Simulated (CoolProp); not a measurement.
A single-stage vapour-compression cycle with the fluid: evaporating at 302.15 K (dew point), condensing at 345.15 K (bubble point), superheat 0 K, subcooling 0 K, compressor efficiency 0.9, no pressure losses. The same conditions are run with several fluids, on thermodynamics alone (safety and materials aside).

The numbers come from the reference Helmholtz-energy equation of state of each fluid (n-perfluorohexane: Gao 2022; acetone: Lemmon 2006; propane: Lemmon 2009; 1-butene: Lemmon 2005; R21: Platzer 1990; R227EA: Lemmon 2016) in CoolProp. The equations of Platzer and Polt are older, rougher fits.

Problem. Rank n-perfluorohexane, acetone, propane, 1-butene, R21, R227EA by cooling COP, highest first.

Solution. acetone (5.62), R21 (5.44), 1-butene (5.01), propane (4.18), n-perfluorohexane (4.06), R227EA (3.80)

| fluid | pressure ratio | discharge temperature (K) | refrigerating effect (kJ/kg) | volumetric capacity (kJ/m³) |
|---|---|---|---|---|
| n-perfluorohexane | 4.67 | 345.1 | 45.3 | 219 |
| acetone | 4.66 | 362.6 | 435 | 377 |
| propane | 2.55 | 351.5 | 196 | 4480 |
| 1-butene | 3.00 | 345.2 | 250 | 2060 |
| R21 | 3.40 | 364.6 | 181 | 1640 |
| R227EA | 3.03 | 345.1 | 54.0 | 2210 |

The compression ends wet for: n-perfluorohexane; R227EA.
